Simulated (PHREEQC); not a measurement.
PHREEQC input (ion-association model, phreeqc.dat):

```
SOLUTION 1
  temp 25
  units mol/kgw
  pH 7 charge
  N(5) 0.12
  Cu(2) 0.06
  Cl 0.007
END
```

Output (species under 1e-10 mol/kgw left out):

```
Initial solution 1.

-----------------------------Solution composition------------------------------

	Elements           Molality       Moles

	Cl                7.000e-03   7.000e-03
	Cu(2)             6.000e-02   6.000e-02
	N(5)              1.200e-01   1.200e-01

----------------------------Description of solution----------------------------

                                       pH  =   2.252      Charge balance
                                       pe  =   4.000
    Specific Conductance (µS/cm,  25°C)  = 13274
                        Density (g/cm³)  =   1.00634
                               Volume (L)  =   1.00514
                        Activity of water  =   0.997
                 Ionic strength (mol/kgw)  =   1.863e-01
                       Mass of water (kg)  =   1.000e+00
                 Total alkalinity (eq/kg)  =  -7.000e-03
                       Temperature (°C)  =  25.00
                  Electrical balance (eq)  =   1.820e-12
 Percent error, 100*(Cat-|An|)/(Cat+|An|)  =   0.00
                               Iterations  =   8
                                  Total H  = 1.110194e+02
                                  Total O  = 5.586622e+01

----------------------------Distribution of species----------------------------

                                               Log       Log       Log    mole V
   Species          Molality    Activity  Molality  Activity     Gamma  cm³/mol

   H+              7.000e-03   5.603e-03    -2.155    -2.252    -0.097      0.00
   H2O             5.551e+01   9.967e-01     1.744    -0.001     0.000     18.07
Cl            7.000e-03
   Cl-             6.644e-03   4.789e-03    -2.178    -2.320    -0.142     18.44
   CuCl+           3.552e-04   2.570e-04    -3.450    -3.590    -0.140      1.11
   CuCl2           6.333e-07   6.611e-07    -6.198    -6.180     0.019     31.02
Cu(2)         6.000e-02
   Cu+2            5.964e-02   1.994e-02    -1.224    -1.700    -0.476    -25.78
   CuCl+           3.552e-04   2.570e-04    -3.450    -3.590    -0.140      1.11
   CuCl2           6.333e-07   6.611e-07    -6.198    -6.180     0.019     31.02
   CuOH+           4.903e-08   3.548e-08    -7.310    -7.450    -0.140     (0)
   Cu2(OH)2+2      1.746e-09   5.508e-10    -8.758    -9.259    -0.501     (0)
N(5)          1.200e-01
   NO3-            1.200e-01   8.409e-02    -0.921    -1.075    -0.154     29.88

------------------------------Saturation indices-------------------------------

  Phase               SI** log IAP   log K(298 K,   1 atm)

  H2(g)           -12.55    -15.65   -3.10  H2
  H2O(g)           -1.50     -0.00    1.50  H2O
  O2(g)           -58.18    -61.08   -2.89  O2

**For a gas, SI = log10(fugacity). Fugacity = pressure * phi / 1 atm.
  For ideal gases, phi = 1.
```

This is a speciation only: nothing precipitates in the calculation. Rows of some solids may be left out of the saturation table. The pe isn't typed and stays at its default of 4, so the indices of metals, sulfur and redox gases mean little.
